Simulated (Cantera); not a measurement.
Standard-state values (1 bar) from the NASA 1993 polynomials, evaluated with Cantera. Values are per mole of reaction as written; species without (g) are pure solids or liquids, kept so even where they would boil at 1 bar.

**Question.** Between 300 and 1625 K, where is each reaction favourable under standard conditions?
- 2 MgF2 + O2(g) → 4 F(g) + 2 MgO

**Answer.** 
- 2 MgF2 + O2(g) → 4 F(g) + 2 MgO: ΔG° is 1253 kJ at 300 K and 768 kJ at 1625 K; it stays positive (K < 1). ΔH° is 1237 kJ and ΔS° 289 J/K at 1625 K.
